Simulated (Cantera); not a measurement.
**Equilibrium for silicon carbide growth: (CH₃)₂SiCl₂ + CH₄ + H₂ + HCl**

Feed: 1 mol (CH₃)₂SiCl₂, 0.23 mol CH₄, 40 mol H₂, 0.21 mol HCl.

These are equilibrium values from Cantera (NASA tables, ideal gas, pure condensed phases), not measurements of a reactor. Candidate condensed phases: C, C₆H₆, C₇H₈, C₈H₁₈, Si, SiC; 109 gas species. The feed counts by its element totals alone. The tables' values for SiCl₃ are old estimates. Kinetics and transport are ignored.

Stable condensed phases:

```
T in K \ P in Pa
            100    240    560   1300   3200   7500  18000  42000 100000
   2350       A      A      A      A      B      B      B      B      B
   2325       A      A      A      B      B      B      B      B      B
   2300       A      A      A      B      B      B      B      B      B
   2275       A      A      A      B      B      B      B      B      B
   2250       A      A      B      B      B      B      B      B      B
   2225       A      A      B      B      B      B      B      B      B
   2200       A      A      B      B      B      B      B      B      B
   2175       A      B      B      B      B      B      B      B      B
   2150       A      B      B      B      B      B      B      B      B
   2125       B      B      B      B      B      B      B      B      B
   2100       B      B      B      B      B      B      B      B      B
   2075       B      B      B      B      B      B      B      B      B
```

A: C; B: C + SiC.
